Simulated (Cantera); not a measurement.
A closed system holds: 1 mol SrF2, 0.25 mol N2, 0.9 mol O2, at 9.40e-6 bar.

Cantera equilibrium calculation (NASA polynomials, part measured and part estimated; ideal gas, pure solids and liquids). Candidate condensed phases: Sr, SrF2, SrO; 21 gas species. Rates play no part.

log p: log10 of the partial pressure in bar; n: condensed amount in mol.

| T (K) | log p O2 | log p SrF2 | log p O | log p N2 | log p F | log p SrF | n SrF2(s) |
|---|---|---|---|---|---|---|---|
| 1050 | -5.13 | -12.09 | -11.74 | -5.69 | -14.79 | <-17 | 1.00 |
| 1150 | -5.13 | -10.21 | -10.65 | -5.69 | -14.14 | -15.43 | 1.000 |
| 1250 | -5.13 | [?] | [?] | -5.69 | [?] | [?] | 1.000 |
| 1350 | -5.14 | -7.34 | -8.94 | -5.69 | -11.49 | -11.49 | 0.994 |
| 1450 | -5.16 | -6.23 | -8.28 | -5.72 | -10.19 | -10.19 | 0.922 |
| 1550 | -5.41 | -5.36 | -7.81 | -5.96 | -9.12 | -9.12 | 0 |
| 1650 | -5.41 | -5.36 | -7.29 | -5.97 | -8.55 | -8.55 | 0 |
| 1750 | -5.42 | -5.36 | -6.84 | -5.97 | -8.05 | -8.06 | 0 |
| 1850 | -5.44 | -5.37 | -6.43 | -5.98 | -7.61 | -7.61 | 0 |
| 1950 | -5.48 | -5.39 | [?] | -5.99 | [?] | [?] | 0 |
| 2050 | -5.57 | -5.42 | -5.79 | -6.01 | -6.87 | -6.88 | 0 |
| 2150 | -5.72 | -5.47 | -5.57 | -6.05 | -6.56 | -6.58 | 0 |

Question: What belongs in the gaps?

Answer: 
- 1950, log p O: -6.09
- 1950, log p F: -7.22
- 1950, log p SrF: -7.22
- 1250, log p SrF2: -8.65
- 1250, log p O: -9.73
- 1250, log p F: -12.71
- 1250, log p SrF: -13.29
